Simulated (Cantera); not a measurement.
A perfectly stirred reactor is fed with C₂H₄ : O₂ : N₂ = 1 : 5.26 : 19.8 (molar parts), equivalence ratio 0.57, at 200000 Pa; it is adiabatic with a 300 K inlet, and is followed from long to short residence time, starting on the burning branch (τ in s: 0.024, 0.011, 0.0051, 0.0024, 0.0011, 0.00051, 0.00023, 0.00011, 5e-05).

Computed with Cantera and GRI-Mech 3.0 (53 species, 325 reactions). GRI-Mech 3.0 was tuned for natural gas; its chemistry of ethylene as a main component is partial and can be far from experiment.

Problem. What does this change do: O2 5.26 to 3.8 parts?

Solution. 
| quantity | before | after |
|---|---|---|
| blow-out, bracketed by the residence times tried | burning at 0.230 ms, out at 0.110 ms | burning at 0.110 ms, out at 50.0 µs |
| x(C₂H₄) at τ = 24.0 ms | 1.21e-5 | 9.91e-6 |
| x(O₂) at τ = 24.0 ms | 0.0868 | 0.0330 |
| x(CO₂) at τ = 24.0 ms | 0.0758 | 0.0796 |
| x(NO) at τ = 24.0 ms | 1.60e-5 | 3.41e-5 |
| x(CH₂) at τ = 24.0 ms | 2.71e-8 | 7.98e-8 |
| x(C₂H₄) at τ = 1.10 ms | 7.33e-5 | 6.40e-5 |
| x(O₂) at τ = 1.10 ms | 0.0887 | 0.0366 |
| x(CO₂) at τ = 1.10 ms | 0.0703 | 0.0718 |
| x(NO) at τ = 1.10 ms | 7.76e-6 | 2.35e-5 |
| x(CH₂) at τ = 1.10 ms | 5.02e-7 | 1.07e-6 |
